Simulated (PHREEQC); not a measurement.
Part of a PHREEQC output (ion-association model, wateq4f.dat) (species under 1e-09 mol/kgw left out):

```
Initial solution 1.

-----------------------------Solution composition------------------------------

	Elements           Molality       Moles

	F                 1.623e-02   1.623e-02
	Na                2.300e-04   2.300e-04

----------------------------Description of solution----------------------------

                                       pH  =   2.674      Charge balance
                                       pe  =   4.000
                        Activity of water  =   1.000
                 Ionic strength (mol/kgw)  =   2.467e-03
                       Mass of water (kg)  =   1.000e+00
                 Total alkalinity (eq/kg)  =  -1.600e-02
                       Temperature (°C)  =  59.00
                  Electrical balance (eq)  =   9.213e-17
 Percent error, 100*(Cat-|An|)/(Cat+|An|)  =   0.00
                               Iterations  =   8
                                  Total H  = 1.110284e+02
                                  Total O  = 5.550622e+01

----------------------------Distribution of species----------------------------

                                               Log       Log       Log    mole V
   Species          Molality    Activity  Molality  Activity     Gamma  cm³/mol

   H+              2.237e-03   2.119e-03    -2.650    -2.674    -0.024      0.00
   H2O             5.551e+01   9.997e-01     1.744    -0.000     0.000     18.31
F             1.623e-02
   HF              1.337e-02   1.338e-02    -1.874    -1.874     0.000     (0)
   F-              2.330e-03   2.196e-03    -2.633    -2.658    -0.026     (0)
   HF2-            1.369e-04   1.291e-04    -3.864    -3.889    -0.026     (0)
   H2F2            1.269e-04   1.269e-04    -3.897    -3.896     0.000     (0)
   NaF             2.738e-07   2.740e-07    -6.563    -6.562     0.000     (0)
Na            2.300e-04
   Na+             2.297e-04   2.168e-04    -3.639    -3.664    -0.025     (0)
   NaF             2.738e-07   2.740e-07    -6.563    -6.562     0.000     (0)

------------------------------Saturation indices-------------------------------

  Phase               SI** log IAP   log K(332 K,   1 atm)

  H2(g)           -13.35    -16.63   -3.28  H2
  H2O(g)           -0.72     -0.00    0.72  H2O
  O2(g)           -46.21    -49.27   -3.06  O2

**For a gas, SI = log10(fugacity). Fugacity = pressure * phi / 1 atm.
  For ideal gases, phi = 1.
```

What share of the F does its main species hold, and what mean charge does dissolved F carry?

HF holds 82 % of the F; over all its species the charge per F is -0.15.

This is a speciation only: nothing precipitates in the calculation. At this temperature some constants are extrapolated from 25 °C, and those without enthalpy data are left unchanged. Rows of some solids may be left out of the saturation table. The pe isn't typed and stays at its default of 4, so the indices of metals, sulfur and redox gases mean little. Solids whose constants lack an enthalpy keep their 25 °C log K in the table.
